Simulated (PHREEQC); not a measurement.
Consider water at 5.9 °C with 0.062 mol/kgw KH2PO4, 0.051 mol/kgw Na2SO4 and 0.0013 mol/kgw KCl. It is in equilibrium with CO2 at log p = -2 (atm). Otherwise closed; pH follows from the charge balance.

The numbers come from PHREEQC with the ion-association model, wateq4f.dat.

Problem. Give the saturation index SI = log(IAP/K) of Mirabilite (Na2SO4:10H2O), Nahcolite (NaHCO3), before anything precipitates. Which could form?

Solution. Mirabilite -2.13; Nahcolite -5.67. All of them are undersaturated. (pH 4.45.)

H3PO4, which wateq4f.dat lacks, is added to it with the constant of phreeqc.dat. Away from 25 °C the constants follow the database's enthalpies or fits; those with neither stay at their 25 °C values.
